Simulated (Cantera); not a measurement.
What does this Cantera script print?

```python
import numpy as np
import cantera as ct

gas_names = """
    C CN CO CO2 C2 CCN CNC C2N2 C2O C3 C3O2 C4 C4N2 C5 N NCO NO NO2 NO3 N2 N2O O O2 O3 Si SiC SiC2 SiN
    SiO SiO2 Si2 Si2C Si2N Si3
""".split()
cond_names = """
    C(gr) Si(cr) Si(L) SiC(b) SiO2(Lqz) SiO2(hqz) SiO2(L) Si2N2O(s) Si3N4(a)
""".split()


# ... load() reads the species with a 1 bar reference pressure and builds the phases ...
atoms = {
    'SiC': {'Si': 1, 'C': 1},
    'O2': {'O': 2},
    'N2': {'N': 2},
}
top_T = {'C(gr)': 4500, 'SiC(b)': 3050, 'Si2N2O(s)': 2100, 'Si3N4(a)': 2400}  # K; cautious upper limits of use, not melting points


# ... equilibrate(T, P, feed) seeds the gas with the atoms and calls Mixture.equilibrate('TP', solver="vcs", rtol=1e-11, max_steps=5000) ...
results = []
P = 15000  # Pa
for T in [1398, 1448, 1498, 1548, 1598, 1648, 1698, 1748, 1798]:
    for m in [2.2, 3, 4.1, 5.6, 7.7, 10, 14]:
        feed = {'SiC': 1, 'O2': 0.028, 'N2': m}  # mol
        mix = equilibrate(T, P, feed)
        results.append((T, P, feed, dict(zip(mix.species_names, mix.species_moles))))

for T, P, feed, n in results:
    print(f"{T:7g} {feed['N2']:10.4g}  " + (" + ".join(c for c in cond_names if n.get(c, 0) > 1e-12) or "gas only"))
```

Output:

```
   1398        2.2  C(gr) + Si2N2O(s) + Si3N4(a)
   1398          3  C(gr) + Si2N2O(s) + Si3N4(a)
   1398        4.1  C(gr) + Si2N2O(s) + Si3N4(a)
   1398        5.6  C(gr) + Si2N2O(s) + Si3N4(a)
   1398        7.7  C(gr) + Si2N2O(s) + Si3N4(a)
   1398         10  C(gr) + Si2N2O(s) + Si3N4(a)
   1398         14  C(gr) + Si2N2O(s) + Si3N4(a)
   1448        2.2  C(gr) + Si2N2O(s) + Si3N4(a)
   1448          3  C(gr) + Si2N2O(s) + Si3N4(a)
   1448        4.1  C(gr) + Si2N2O(s) + Si3N4(a)
   1448        5.6  C(gr) + Si2N2O(s) + Si3N4(a)
   1448        7.7  C(gr) + Si2N2O(s) + Si3N4(a)
   1448         10  C(gr) + Si2N2O(s) + Si3N4(a)
   1448         14  C(gr) + Si2N2O(s) + Si3N4(a)
   1498        2.2  C(gr) + Si2N2O(s) + Si3N4(a)
   1498          3  C(gr) + Si2N2O(s) + Si3N4(a)
   1498        4.1  C(gr) + Si2N2O(s) + Si3N4(a)
   1498        5.6  C(gr) + Si2N2O(s) + Si3N4(a)
   1498        7.7  C(gr) + Si2N2O(s) + Si3N4(a)
   1498         10  C(gr) + Si2N2O(s) + Si3N4(a)
   1498         14  C(gr) + Si2N2O(s) + Si3N4(a)
   1548        2.2  C(gr) + Si2N2O(s) + Si3N4(a)
   1548          3  C(gr) + Si2N2O(s) + Si3N4(a)
   1548        4.1  C(gr) + Si2N2O(s) + Si3N4(a)
   1548        5.6  C(gr) + Si2N2O(s) + Si3N4(a)
   1548        7.7  C(gr) + Si2N2O(s) + Si3N4(a)
   1548         10  C(gr) + Si2N2O(s) + Si3N4(a)
   1548         14  C(gr) + Si2N2O(s) + Si3N4(a)
   1598        2.2  C(gr) + SiC(b) + Si2N2O(s)
   1598          3  C(gr) + SiC(b) + Si2N2O(s)
   1598        4.1  C(gr) + SiC(b) + Si2N2O(s)
   1598        5.6  C(gr) + SiC(b) + Si2N2O(s)
   1598        7.7  C(gr) + SiC(b) + Si2N2O(s)
   1598         10  C(gr) + SiC(b) + Si2N2O(s)
   1598         14  SiC(b) + Si2N2O(s)
   1648        2.2  C(gr) + SiC(b) + Si2N2O(s)
   1648          3  SiC(b) + Si2N2O(s)
   1648        4.1  SiC(b) + Si2N2O(s)
   1648        5.6  SiC(b) + Si2N2O(s)
   1648        7.7  SiC(b) + Si2N2O(s)
   1648         10  SiC(b) + Si2N2O(s)
   1648         14  SiC(b) + Si2N2O(s)
   1698        2.2  SiC(b) + Si2N2O(s)
   1698          3  SiC(b) + Si2N2O(s)
   1698        4.1  SiC(b) + Si2N2O(s)
   1698        5.6  SiC(b) + Si2N2O(s)
   1698        7.7  SiC(b) + Si2N2O(s)
   1698         10  SiC(b) + Si2N2O(s)
   1698         14  SiC(b) + Si2N2O(s)
   1748        2.2  SiC(b) + Si2N2O(s)
   1748          3  SiC(b) + Si2N2O(s)
   1748        4.1  SiC(b) + Si2N2O(s)
   1748        5.6  SiC(b) + Si2N2O(s)
   1748        7.7  SiC(b) + Si2N2O(s)
   1748         10  SiC(b) + Si2N2O(s)
   1748         14  SiC(b) + Si2N2O(s) + Si3N4(a)
   1798        2.2  SiC(b) + Si2N2O(s)
   1798          3  SiC(b) + Si2N2O(s)
   1798        4.1  SiC(b) + Si2N2O(s)
   1798        5.6  SiC(b) + Si2N2O(s)
   1798        7.7  SiC(b) + Si2N2O(s)
   1798         10  SiC(b) + Si2N2O(s) + Si3N4(a)
   1798         14  SiC(b) + Si3N4(a)
```

Cantera equilibrium calculation (NASA polynomials, part measured and part estimated; ideal gas, pure solids and liquids). N2 is the only nitrogen source here; it is nearly inert below about 1500 K, so the nitride shown seldom forms there in practice. Mutual solubility and eutectic melting of coexisting phases are not modelled.
